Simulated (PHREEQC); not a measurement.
PHREEQC input (ion-association model, wateq4f.dat):

```
SOLUTION_SPECIES
  PO4-3 + 3H+ = H3PO4  # constants of phreeqc.dat
    -log_k 21.721
    -delta_h -10.1 kJ
SOLUTION 1
  temp 25
  units mol/kgw
  pH 7 charge
  Cl 0.224
  Fe(3) 0.062
  Se(6) 0.0016
  Na 0.0412
  S(6) 0.0015
  P 0.002
  N(-3) 0.004
END
```

Output:

```
Initial solution 1.

-----------------------------Solution composition------------------------------

	Elements           Molality       Moles

	Cl                2.240e-01   2.240e-01
	Fe(3)             6.200e-02   6.200e-02
	N(-3)             4.000e-03   4.000e-03
	Na                4.120e-02   4.120e-02
	P                 2.000e-03   2.000e-03
	S(6)              1.500e-03   1.500e-03
	Se(6)             1.600e-03   1.600e-03

----------------------------Description of solution----------------------------

                                       pH  =   1.965      Charge balance
                                       pe  =   4.000
                        Activity of water  =   0.995
                 Ionic strength (mol/kgw)  =   2.978e-01
                       Mass of water (kg)  =   1.000e+00
                 Total alkalinity (eq/kg)  =  -1.250e-01
                       Temperature (°C)  =  25.00
                  Electrical balance (eq)  =   2.718e-11
 Percent error, 100*(Cat-|An|)/(Cat+|An|)  =   0.00
                               Iterations  =  13
                                  Total H  = 1.110600e+02
                                  Total O  = 5.553988e+01

----------------------------Distribution of species----------------------------

                                               Log       Log       Log    mole V
   Species          Molality    Activity  Molality  Activity     Gamma  cm³/mol

   H+              1.385e-02   1.084e-02    -1.859    -1.965    -0.106      0.00
   OH-             1.362e-12   9.189e-13   -11.866   -12.037    -0.171     (0)
   H2O             5.551e+01   9.948e-01     1.744    -0.002     0.000     18.07
Cl            2.240e-01
   Cl-             1.882e-01   1.283e-01    -0.725    -0.892    -0.167     (0)
   FeCl+2          2.537e-02   6.564e-03    -1.596    -2.183    -0.587     (0)
   FeCl2+          5.127e-03   3.762e-03    -2.290    -2.425    -0.134     (0)
   FeCl3           4.506e-05   4.825e-05    -4.346    -4.316     0.030     (0)
Fe(3)         6.200e-02
   FeCl+2          2.537e-02   6.564e-03    -1.596    -2.183    -0.587     (0)
   Fe+3            1.540e-02   1.694e-03    -1.812    -2.771    -0.958     (0)
   FeCl2+          5.127e-03   3.762e-03    -2.290    -2.425    -0.134     (0)
   FeOH+2          3.881e-03   1.004e-03    -2.411    -2.998    -0.587     (0)
   Fe2(OH)2+4      3.851e-03   2.714e-05    -2.414    -4.566    -2.152     (0)
   FeH2PO4+2       1.997e-03   5.428e-04    -2.700    -3.265    -0.566     (0)
   FeSO4+          1.160e-03   8.271e-04    -2.936    -3.082    -0.147     (0)
   Fe3(OH)4+5      3.987e-04   1.731e-07    -3.399    -6.762    -3.362     (0)
   FeHSO4+2        8.284e-05   2.400e-05    -4.082    -4.620    -0.538     (0)
   FeCl3           4.506e-05   4.825e-05    -4.346    -4.316     0.030     (0)
   Fe(OH)2+        4.227e-05   3.052e-05    -4.374    -4.515    -0.141     (0)
   Fe(SO4)2-       1.098e-06   8.056e-07    -5.959    -6.094    -0.134     (0)
   FeHPO4+         4.294e-09   3.109e-09    -8.367    -8.507    -0.140     (0)
   Fe(OH)3         3.370e-10   3.609e-10    -9.472    -9.443     0.030     (0)
   Fe(OH)4-        4.185e-17   3.022e-17   -16.378   -16.520    -0.141     (0)
H(0)          1.553e-15
   H2              7.764e-16   8.315e-16   -15.110   -15.080     0.030     (0)
N(-3)         4.000e-03
   NH4+            3.998e-03   2.933e-03    -2.398    -2.533    -0.134     (0)
   NH4SO4-         2.358e-06   1.682e-06    -5.627    -5.774    -0.147     (0)
   NH3             1.542e-10   1.542e-10    -9.812    -9.812     0.000     (0)
Na            4.120e-02
   Na+             4.119e-02   2.986e-02    -1.385    -1.525    -0.140     (0)
   NaSO4-          9.226e-06   6.662e-06    -5.035    -5.176    -0.141     (0)
   NaHPO4-         5.497e-13   3.969e-13   -12.260   -12.401    -0.141     (0)
O(0)          0.000e+00
   O2              0.000e+00   0.000e+00   -62.254   -62.224     0.030     (0)
P             2.000e-03
   FeH2PO4+2       1.997e-03   5.428e-04    -2.700    -3.265    -0.566     (0)
   H3PO4           1.773e-06   1.899e-06    -5.751    -5.721     0.030     (0)
   H2PO4-          1.648e-06   1.190e-06    -5.783    -5.924    -0.141     (0)
   FeHPO4+         4.294e-09   3.109e-09    -8.367    -8.507    -0.140     (0)
   HPO4-2          2.635e-11   6.818e-12   -10.579   -11.166    -0.587     (0)
   NaHPO4-         5.497e-13   3.969e-13   -12.260   -12.401    -0.141     (0)
   PO4-3           5.938e-21   2.836e-22   -20.226   -21.547    -1.321     (0)
S(6)          1.500e-03
   FeSO4+          1.160e-03   8.271e-04    -2.936    -3.082    -0.147     (0)
   SO4-2           1.768e-04   4.452e-05    -3.752    -4.351    -0.599     (0)
   FeHSO4+2        8.284e-05   2.400e-05    -4.082    -4.620    -0.538     (0)
   HSO4-           6.688e-05   4.691e-05    -4.175    -4.329    -0.154     (0)
   NaSO4-          9.226e-06   6.662e-06    -5.035    -5.176    -0.141     (0)
   NH4SO4-         2.358e-06   1.682e-06    -5.627    -5.774    -0.147     (0)
   Fe(SO4)2-       1.098e-06   8.056e-07    -5.959    -6.094    -0.134     (0)
Se(6)         1.600e-03
   SeO4-2          1.338e-03   3.877e-04    -2.873    -3.411    -0.538     (0)
   HSeO4-          2.618e-04   1.921e-04    -3.582    -3.717    -0.134     (0)

------------------------------Saturation indices-------------------------------

  Phase               SI** log IAP   log K(298 K,   1 atm)

  Fe(OH)2.7Cl.3     5.30      2.26   -3.04  Fe(OH)2.7Cl0.3
  Fe(OH)3(a)       -1.77      3.12    4.89  Fe(OH)3
  Goethite          4.12      3.12   -1.00  FeOOH
  H2(g)           -11.93    -15.08   -3.15  H2
  H2O(g)           -1.51     -0.00    1.51  H2O
  Halite           -4.00     -2.42    1.58  NaCl
  Hematite         10.25      6.24   -4.01  Fe2O3
  Jarosite-Na      -1.48     -6.76   -5.28  NaFe3(SO4)2(OH)6
  JarositeH        -1.82     -7.21   -5.39  (H3O)Fe3(SO4)2(OH)6
  Maghemite        -0.14      6.24    6.39  Fe2O3
  Mirabilite       -6.31     -7.42   -1.11  Na2SO4:10H2O
  NH3(g)          -11.58     -9.81    1.77  NH3
  O2(g)           -59.33    -62.22   -2.89  O2
  Strengite         2.08    -24.32  -26.40  FePO4:2H2O
  Thenardite       -7.22     -7.40   -0.18  Na2SO4

**For a gas, SI = log10(fugacity). Fugacity = pressure * phi / 1 atm.
  For ideal gases, phi = 1.
```

Precipitation was switched off in this run. Examples of supersaturated solids here: Strengite, Hematite (slow to form). Others may be too. Species that the database lacks are ignored. H3PO4, which wateq4f.dat lacks, is added to it with the constant of phreeqc.dat. Rows of some solids may be left out of the saturation table. The pe isn't typed and stays at its default of 4, so the indices of metals, sulfur and redox gases mean little.
